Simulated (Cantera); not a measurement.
**Premixed flame**

A freely propagating, adiabatic, planar premixed flame of C2H6 : O2 : N2 = 1 : 2.5 : 12 (molar parts), equivalence ratio 1.4, unburnt at 350 K and 150000 Pa; mixture-averaged transport, grid criteria slope 0.08 and curve 0.16, no radiation.

Cantera simulation using GRI-Mech 3.0 (53 species, 325 reactions); the numbers are that mechanism's predictions, not measurements. Burning velocities carry a grid error of a few per cent, more on coarse grids.

```tsv
z (mm)	T (K)	u (m/s)	x C2H6	x O2	x NO	x HCN	x NO2	x HO2
-2.12	350	0.140	0.0644	0.161	<1e-8	<1e-8	<1e-8	1.32e-8
-1.41	355	0.142	0.0641	0.160	<1e-8	<1e-8	<1e-8	2.24e-7
-1.06	375	0.152	0.0634	0.157	<1e-8	5.85e-8	3.86e-8	1.43e-6
-0.706	493	0.202	0.0599	0.146	1.79e-8	5.81e-7	3.13e-7	1.43e-5
-0.353	917	0.388	0.0397	0.103	6.52e-7	3.90e-6	1.24e-6	0.000171
-0.177	1270	0.549	0.0161	0.0633	2.95e-6	7.85e-6	3.84e-7	0.000201
0	1598	0.702	0.000958	0.0247	5.68e-6	1.42e-5	<1e-8	3.71e-5
0.177	1754	0.772	1.58e-5	0.00684	9.59e-6	2.20e-5	<1e-8	4.97e-6
0.353	1805	0.793	2.24e-6	0.00193	1.28e-5	2.61e-5	<1e-8	1.08e-6
0.706	1833	0.804	3.29e-7	0.000251	1.60e-5	2.76e-5	<1e-8	1.10e-7
1.41	1844	0.808	7.01e-8	1.82e-5	1.77e-5	2.66e-5	<1e-8	<1e-8
2.82	1848	0.810	2.11e-8	1.31e-6	1.82e-5	2.53e-5	<1e-8	<1e-8
5.65	1849	0.810	<1e-8	8.63e-8	1.83e-5	2.37e-5	<1e-8	<1e-8
```
x: mole fraction of selected species; z is measured from the peak of heat release.

| Item | Value |
|---|---|
| laminar burning velocity | 14.0 cm/s |
| thermal thickness | 0.706 mm |
| peak x(HCN) | 2.76e-5 |
| peak x(HO2) | 0.000257 |
| grid points | 137 |
